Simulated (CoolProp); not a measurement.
The fluid at 240.88 K and 0.0944 MPa is compressed adiabatically to 0.609 MPa with isentropic efficiency 0.9. The same conditions are run with several fluids, on thermodynamics alone (safety and materials aside).

The numbers come from the reference Helmholtz-energy equation of state of each fluid (R125: Lemmon 2005; R507A: Lemmon 2003; sulfur hexafluoride: Guder 2009; CHF3 (R23): Penoncello 2003; hydrogen sulfide: Lemmon 2006) in CoolProp. Blends and air are pseudo-pure fits.

Task: Rank R125, R507A, sulfur hexafluoride, CHF3 (R23), hydrogen sulfide by work (kJ/kg), highest first.

Result: hydrogen sulfide (152), CHF3 (R23) (68.5), R507A (43.8), R125 (35.8), sulfur hexafluoride (29.9)

```
fluid                final temperature (K)  final density (kg/m³)
-------------------  ---------------------  ---------------------
R125                                 296.7                   32.9
R507A                                302.9                   26.6
sulfur hexafluoride                  294.9                   39.2
CHF3 (R23)                           340.1                   15.5
hydrogen sulfide                     394.4                   6.45
```
